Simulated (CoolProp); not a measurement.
Values from CoolProp's reference Helmholtz-energy equation of state, Akasaka 2012.

**Question.** Give the vapour pressure (MPa), vapour density (kg/m³), liquid cp (kJ/(kg K)) of saturated CF3OCH3 (HFE-143m) at 272, 276.3, 297.6 K.

**Answer.** 
| T (K) | p (MPa) | vapour density (kg/m³) | liquid cp (kJ/(kg K)) |
|---|---|---|---|
| 272 | 0.246 | 12.0 | 1.39 |
| 276.3 | 0.287 | 13.8 | 1.40 |
| 297.6 | 0.565 | 27.0 | 1.47 |
